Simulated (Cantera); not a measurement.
Source: NASA polynomial tables (part measured, part estimated), evaluated in Cantera. Values are per mole of reaction as written; species without (g) are pure solids or liquids, kept so even where they would boil at 1 bar. TiO: taken at fixed stoichiometry.

4 Cl(g) + 3 TiO = TiCl4(g) + Ti2O3

```
T (K)  ΔH° (kJ)  ΔS° (J/K)  ΔG° (kJ)  log10 K  condensed phases
-----  --------  ---------  --------  -------  ----------------
1348        ___        ___       ___      ___  TiO(s), Ti2O3(s)
1548        ___        ___       ___      ___  TiO(s), Ti2O3(s)
1748        ___        ___       ___      ___  TiO(s), Ti2O3(s)
1948        ___        ___       ___      ___  TiO(s), Ti2O3(s)
2148    -1215.8     -384.1    -390.7     9.50  TiO(l), Ti2O3(l)
```

Task: Some entries are withheld; supply them.

Result: 
- 1348, ΔH° (kJ): -1163.9
- 1348, ΔS° (J/K): -353.7
- 1348, ΔG° (kJ): -687.2
- 1348, log10 K: 26.63
- 1548, ΔH° (kJ): -1170.2
- 1548, ΔS° (J/K): -358.0
- 1548, ΔG° (kJ): -616.0
- 1548, log10 K: 20.79
- 1748, ΔH° (kJ): -1178.1
- 1748, ΔS° (J/K): -362.8
- 1748, ΔG° (kJ): -544.0
- 1748, log10 K: 16.25
- 1948, ΔH° (kJ): -1187.8
- 1948, ΔS° (J/K): -368.1
- 1948, ΔG° (kJ): -470.9
- 1948, log10 K: 12.63
